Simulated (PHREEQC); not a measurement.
PHREEQC input (ion-association model, phreeqc.dat):

```
SOLUTION 1
  temp 18
  units mmol/kgw
  pH 7 charge
  K 50.26
  Si 3.7
  Na 7.4
  C(4) 0.63
END
```

Output (species under 1e-12 mol/kgw left out):

```
Initial solution 1.

-----------------------------Solution composition------------------------------

	Elements           Molality       Moles

	C(4)              6.300e-04   6.300e-04
	K                 5.026e-02   5.026e-02
	Na                7.400e-03   7.400e-03
	Si                3.700e-03   3.700e-03

----------------------------Description of solution----------------------------

                                       pH  =  12.851      Charge balance
                                       pe  =   4.000
    Specific Conductance (µS/cm,  18°C)  = 10450
                        Density (g/cm³)  =   1.00170
                               Volume (L)  =   1.00169
                        Activity of water  =   0.998
                 Ionic strength (mol/kgw)  =   5.952e-02
                       Mass of water (kg)  =   1.000e+00
                 Total alkalinity (eq/kg)  =   5.766e-02
                       Total CO2 (mol/kg)  =   6.300e-04
                       Temperature (°C)  =  18.00
                  Electrical balance (eq)  =  -9.930e-13
 Percent error, 100*(Cat-|An|)/(Cat+|An|)  =  -0.00
                               Iterations  =  10
                                  Total H  = 1.110737e+02
                                  Total O  = 5.557432e+01

----------------------------Distribution of species----------------------------

                                               Log       Log       Log    mole V
   Species          Molality    Activity  Molality  Activity     Gamma  cm³/mol

   OH-             5.142e-02   4.121e-02    -1.289    -1.385    -0.096     -4.19
   H2O             5.551e+01   9.981e-01     1.744    -0.001     0.000     18.04
C(4)          6.300e-04
   CO3-2           6.026e-04   2.731e-04    -3.220    -3.564    -0.344     -5.18
   NaCO3-          2.624e-05   2.134e-05    -4.581    -4.671    -0.090     -1.33
   HCO3-           1.168e-06   9.582e-07    -5.933    -6.019    -0.086     24.42
   NaHCO3          3.334e-09   3.380e-09    -8.477    -8.471     0.006      1.80
K             5.026e-02
   K+              5.026e-02   4.036e-02    -1.299    -1.394    -0.095      8.93
Na            7.400e-03
   Na+             7.374e-03   6.023e-03    -2.132    -2.220    -0.088     -1.58
   NaCO3-          2.624e-05   2.134e-05    -4.581    -4.671    -0.090     -1.33
   NaHCO3          3.334e-09   3.380e-09    -8.477    -8.471     0.006      1.80
Si            3.700e-03
   H3SiO4-         2.410e-03   1.945e-03    -2.618    -2.711    -0.093     27.95
   H2SiO4-2        1.287e-03   5.834e-04    -2.890    -3.234    -0.344     (0)
   H4SiO4          2.367e-06   2.400e-06    -5.626    -5.620     0.006     52.73

------------------------------Saturation indices-------------------------------

  Phase               SI** log IAP   log K(291 K,   1 atm)

  Chalcedony       -1.98     -5.62   -3.63  SiO2
  CO2(g)          -11.09    -12.47   -1.38  CO2
  H2(g)           -33.74    -36.82   -3.08  H2
  H2O(g)           -1.69     -0.00    1.69  H2O
  O2(g)           -18.22    -21.05   -2.84  O2
  Quartz           -1.53     -5.62   -4.09  SiO2
  SiO2(a)          -2.85     -5.62   -2.77  SiO2

**For a gas, SI = log10(fugacity). Fugacity = pressure * phi / 1 atm.
  For ideal gases, phi = 1.
```

This is a speciation only: nothing precipitates in the calculation. Rows of some solids may be left out of the saturation table. The pe isn't typed and stays at its default of 4, so the indices of metals, sulfur and redox gases mean little. The printed conductance leaves out ions that have no diffusion coefficient in the database. Solids whose constants lack an enthalpy keep their 25 °C log K in the table.
